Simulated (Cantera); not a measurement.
An isothermal, constant-pressure homogeneous reactor starts with C2H4 : O2 : N2 = 0.002 : 0.0073 : 1 (molar parts), at 1400 K and 0.987 atm. Integrator tolerance rtol = 1e-08.

Computed with Cantera and GRI-Mech 3.0 (53 species, 325 reactions). GRI-Mech 3.0 was tuned for natural gas; its chemistry of ethylene as a main component is partial and can be far from experiment.

Question: What does this change do: temperature 1400 to 925 K?

Answer: 
```tsv
quantity	before	after
x(C2H4) at 40.0 s	<1e-12 (gas-phase equilibrium <1e-12)	<1e-12 (gas-phase equilibrium <1e-12)
x(O2) at 40.0 s	0.00129 (gas-phase equilibrium 0.00126)	0.00195 (gas-phase equilibrium 0.00129)
x(HCN) at 40.0 s	<1e-12 (gas-phase equilibrium <1e-12)	<1e-12 (gas-phase equilibrium <1e-12)
x(H) at 40.0 s	1.10e-9 (gas-phase equilibrium 1.10e-9)	9.32e-9 (gas-phase equilibrium <1e-12)
x(CO) at 40.0 s	1.09e-7 (gas-phase equilibrium 1.10e-7)	0.00130 (gas-phase equilibrium <1e-12)
```
Below about 1000 K GRI-Mech 3.0 lacks low-temperature oxidation paths.
